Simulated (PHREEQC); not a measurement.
0.024 g of hydrous ferric oxide (600 m²/g; 0.2 weak and 0.005 strong sites per Fe, Dzombak-Morel constants, no electrostatic term) in 1 kg of water with 0.005 mol/kgw of an inert sodium salt and 0.00029 mmol/kgw NaAsO2 and 0.00025 mmol/kgw ZnCl2, at 25 °C; the pH is set by adding NaOH or the inert anion's acid. No oxygen is let in. The system is closed to CO2. No solid was allowed to form.

Computed with PHREEQC (ion-association model, wateq4f.dat).

Q: Predict As sorbed (%), Zn sorbed (%) at pH = 5.33, 6.67, 8.67, 9.33, 10.

A: 
```csv
pH,As sorbed (%),Zn sorbed (%)
5.33,13.1,2.3
6.67,72.7,88.7
8.67,86.5,99.9
9.33,60.2,99.1
10,14.4,87.5
```

Complexes and solids missing from the database can't appear.
